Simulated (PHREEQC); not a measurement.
0.94 g of hydrous ferric oxide (600 m²/g; 0.2 weak and 0.005 strong sites per Fe, Dzombak-Morel constants, diffuse double layer) in 1 kg of water with 0.1 mol/kgw of an inert sodium salt and 0.041 mmol/kgw NaAsO2 and 0.81 mmol/kgw CaCl2, at 25 °C; the pH is set by adding NaOH or the inert anion's acid. The system is closed to oxygen. The system is closed to CO2. No solid was allowed to form.

Model: ion-association model, wateq4f.dat, run in PHREEQC.

```csv
pH,As sorbed (%),Ca sorbed (%),surface charge σ (C/m²),surface potential ψ (mV)
4,98.6,0.0,0.317,145
4.75,99.4,0.0,0.243,…
5.12,99.6,0.0,0.200,122
5.88,99.7,0.1,0.122,97
6.25,99.7,0.2,0.092,83
7,99.8,1.8,0.046,53
7.75,99.7,7.1,0.016,…
8.12,99.7,…,0.005,6
8.88,99.4,…,…,-15
9.25,98.8,68.1,…,-22
10,91.1,91.7,-0.032,-40
```

### Question
Complete the blanks.

### Answer

- 4.75, surface potential ψ (mV): 132
- 7.75, surface potential ψ (mV): 22
- 8.12, Ca sorbed (%): 13.4
- 8.88, Ca sorbed (%): 48.7
- 8.88, surface charge σ (C/m²): -0.011
- 9.25, surface charge σ (C/m²): -0.017

Species that the database lacks are ignored.
